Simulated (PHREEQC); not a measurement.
Part of a PHREEQC output (ion-association model, wateq4f.dat) (species under 1e-09 mol/kgw left out):

```
Initial solution 1.

-----------------------------Solution composition------------------------------

	Elements           Molality       Moles

	Cl                5.400e-02   5.400e-02
	Cu(2)             2.700e-02   2.700e-02

----------------------------Description of solution----------------------------

                                       pH  =   4.067      Charge balance
                                       pe  =   4.000
                        Activity of water  =   0.999
                 Ionic strength (mol/kgw)  =   6.648e-02
                       Mass of water (kg)  =   1.000e+00
                 Total alkalinity (eq/kg)  =  -5.672e-16
                       Temperature (°C)  =  70.00
                  Electrical balance (eq)  =  -4.593e-14
 Percent error, 100*(Cat-|An|)/(Cat+|An|)  =  -0.00
                               Iterations  =   7
                                  Total H  = 1.110126e+02
                                  Total O  = 5.550632e+01

----------------------------Distribution of species----------------------------

                                               Log       Log       Log    mole V
   Species          Molality    Activity  Molality  Activity     Gamma  cm³/mol

   H+              1.032e-04   8.564e-05    -3.986    -4.067    -0.081      0.00
   OH-             2.318e-09   1.798e-09    -8.635    -8.745    -0.110     (0)
   H2O             5.551e+01   9.987e-01     1.744    -0.001     0.000     18.43
Cl            5.400e-02
   Cl-             4.668e-02   3.629e-02    -1.331    -1.440    -0.109     (0)
   CuCl+           6.996e-03   5.470e-03    -2.155    -2.262    -0.107     (0)
   CuCl2           1.602e-04   1.627e-04    -3.795    -3.789     0.007     (0)
   CuCl3-          5.356e-08   4.188e-08    -7.271    -7.378    -0.107     (0)
Cu(2)         2.700e-02
   Cu+2            1.974e-02   8.256e-03    -1.705    -2.083    -0.379     (0)
   CuCl+           6.996e-03   5.470e-03    -2.155    -2.262    -0.107     (0)
   CuCl2           1.602e-04   1.627e-04    -3.795    -3.789     0.007     (0)
   Cu2(OH)2+2      5.094e-05   1.968e-05    -4.293    -4.706    -0.413     (0)
   CuOH+           1.231e-06   9.628e-07    -5.910    -6.016    -0.107     (0)
   CuCl3-          5.356e-08   4.188e-08    -7.271    -7.378    -0.107     (0)
   Cu(OH)2         2.310e-08   2.346e-08    -7.636    -7.630     0.007     (0)

------------------------------Saturation indices-------------------------------

  Phase               SI** log IAP   log K(343 K,   1 atm)

  Atacamite         1.05      6.59    5.54  Cu2(OH)3Cl
  Cu(OH)2          -1.12      6.05    7.17  Cu(OH)2
  H2(g)           -16.13    -19.45   -3.32  H2
  H2O(g)           -0.50     -0.00    0.50  H2O
  Melanothallite   -7.51     -4.96    2.55  CuCl2
  O2(g)           -37.77    -40.86   -3.09  O2
  Tenorite         -0.10      6.05    6.16  CuO

**For a gas, SI = log10(fugacity). Fugacity = pressure * phi / 1 atm.
  For ideal gases, phi = 1.
```

### Question
What share of the Cl does its main species hold, and what mean charge does dissolved Cl carry?

### Answer
Cl- holds 86 % of the Cl; over all its species the charge per Cl is -0.73.

Precipitation was switched off in this run. Saturation is exceeded, for instance for Atacamite; the values hold only as long as no solid forms. Complexes and solids missing from the database can't appear. At this temperature some constants are extrapolated from 25 °C, and those without enthalpy data are left unchanged. Rows of some solids may be left out of the saturation table. The pe isn't typed and stays at its default of 4, so the indices of metals, sulfur and redox gases mean little. Solids whose constants lack an enthalpy keep their 25 °C log K in the table.
